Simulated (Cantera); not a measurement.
Cantera with NASA thermochemical tables; ideal gases at 1 bar, condensed phases pure. Values are per mole of reaction as written; species without (g) are pure solids or liquids, kept so even where they would boil at 1 bar.

Question: Between 1798 and 1898 K, where is each reaction favourable under standard conditions?
- 2 Cr2O3 + 5 N2(g) → 4 CrN + 6 NO(g)
- Cr2O3 → Cr + CrO3(g)

Answer: 
- 2 Cr2O3 + 5 N2(g) → 4 CrN + 6 NO(g): ΔG° is 1818 kJ at 1798 K and 1789 kJ at 1898 K; it stays positive (K < 1). ΔH° is 2348 kJ and ΔS° 295 J/K at 1898 K.
- Cr2O3 → Cr + CrO3(g): ΔG° is 503 kJ at 1798 K and 485 kJ at 1898 K; it stays positive (K < 1). ΔH° is 818 kJ and ΔS° 175 J/K at 1898 K.
